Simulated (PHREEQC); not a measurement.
Part of a PHREEQC output (ion-association model, wateq4f.dat) (species under 1e-09 mol/kgw left out):

```
Initial solution 1.

-----------------------------Solution composition------------------------------

	Elements           Molality       Moles

	Cl                1.500e-02   1.500e-02
	Mg                4.100e-03   4.100e-03
	Ni                7.200e-02   7.200e-02
	S(6)              7.610e-02   7.610e-02

----------------------------Description of solution----------------------------

                                       pH  =   2.261      Charge balance
                                       pe  =   4.000
                        Activity of water  =   0.998
                 Ionic strength (mol/kgw)  =   1.791e-01
                       Mass of water (kg)  =   1.000e+00
                 Total alkalinity (eq/kg)  =  -1.500e-02
                       Temperature (°C)  =  25.00
                  Electrical balance (eq)  =  -6.939e-17
 Percent error, 100*(Cat-|An|)/(Cat+|An|)  =  -0.00
                               Iterations  =  11
                                  Total H  = 1.110274e+02
                                  Total O  = 5.581062e+01

----------------------------Distribution of species----------------------------

                                               Log       Log       Log    mole V
   Species          Molality    Activity  Molality  Activity     Gamma  cm³/mol

   H+              6.830e-03   5.477e-03    -2.166    -2.261    -0.096      0.00
   H2O             5.551e+01   9.976e-01     1.744    -0.001     0.000     18.07
Cl            1.500e-02
   Cl-             1.450e-02   1.044e-02    -1.839    -1.981    -0.143     (0)
   NiCl+           4.748e-04   3.567e-04    -3.323    -3.448    -0.124     (0)
   NiCl2           1.298e-05   1.352e-05    -4.887    -4.869     0.018     (0)
Mg            4.100e-03
   Mg+2            2.164e-03   7.616e-04    -2.665    -3.118    -0.453     (0)
   MgSO4           1.936e-03   2.018e-03    -2.713    -2.695     0.018     (0)
Ni            7.200e-02
   Ni+2            4.270e-02   1.360e-02    -1.370    -1.867    -0.497     (0)
   NiSO4           2.875e-02   2.996e-02    -1.541    -1.523     0.018     (0)
   NiCl+           4.748e-04   3.567e-04    -3.323    -3.448    -0.124     (0)
   Ni(SO4)2-2      5.712e-05   1.819e-05    -4.243    -4.740    -0.497     (0)
   NiCl2           1.298e-05   1.352e-05    -4.887    -4.869     0.018     (0)
S(6)          7.610e-02
   SO4-2           3.713e-02   1.130e-02    -1.430    -1.947    -0.516     (0)
   NiSO4           2.875e-02   2.996e-02    -1.541    -1.523     0.018     (0)
   HSO4-           8.170e-03   6.018e-03    -2.088    -2.221    -0.133     (0)
   MgSO4           1.936e-03   2.018e-03    -2.713    -2.695     0.018     (0)
   Ni(SO4)2-2      5.712e-05   1.819e-05    -4.243    -4.740    -0.497     (0)

------------------------------Saturation indices-------------------------------

  Phase               SI** log IAP   log K(298 K,   1 atm)

  Brucite         -15.44      1.40   16.84  Mg(OH)2
  Bunsenite        -9.79      2.66   12.45  NiO
  Epsomite         -2.93     -5.07   -2.14  MgSO4:7H2O
  H2(g)           -12.52    -15.67   -3.15  H2
  H2O(g)           -1.51     -0.00    1.51  H2O
  Morenosite       -1.46     -3.82   -2.36  NiSO4:7H2O
  Ni(OH)2          -8.15      2.65   10.80  Ni(OH)2
  Ni4(OH)6SO4     -27.85      4.15   32.00  Ni4(OH)6SO4
  O2(g)           -58.14    -61.04   -2.89  O2
  Retgersite       -1.78     -3.82   -2.04  NiSO4:6H2O

**For a gas, SI = log10(fugacity). Fugacity = pressure * phi / 1 atm.
  For ideal gases, phi = 1.
```

What share of the Cl does its main species hold, and what mean charge does dissolved Cl carry?

Cl- holds 97 % of the Cl; over all its species the charge per Cl is -0.93.

Precipitation was switched off in this run. Rows of some solids may be left out of the saturation table. The pe isn't typed and stays at its default of 4, so the indices of metals, sulfur and redox gases mean little.
